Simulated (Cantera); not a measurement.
Standard-state values (1 bar) from the NASA 1993 polynomials, evaluated with Cantera. Values are per mole of reaction as written; species without (g) are pure solids or liquids, kept so even where they would boil at 1 bar.

Q: Between 523 and 1023 K, where is each reaction favourable under standard conditions?
- 6 N(g) + 3 B2O2(g) → 6 BN + 2 O3(g)
- 4 B2O3(g) + 3 N2(g) → 8 B + 6 NO2(g)

A: 
- 6 N(g) + 3 B2O2(g) → 6 BN + 2 O3(g): ΔG° is -2119 kJ at 523 K and -1557 kJ at 1023 K; it stays negative (K > 1). ΔH° is -2706 kJ and ΔS° -1124 J/K at 1023 K.
- 4 B2O3(g) + 3 N2(g) → 8 B + 6 NO2(g): ΔG° is 3667 kJ at 523 K and 3780 kJ at 1023 K; it stays positive (K < 1). ΔH° is 3558 kJ and ΔS° -217 J/K at 1023 K.
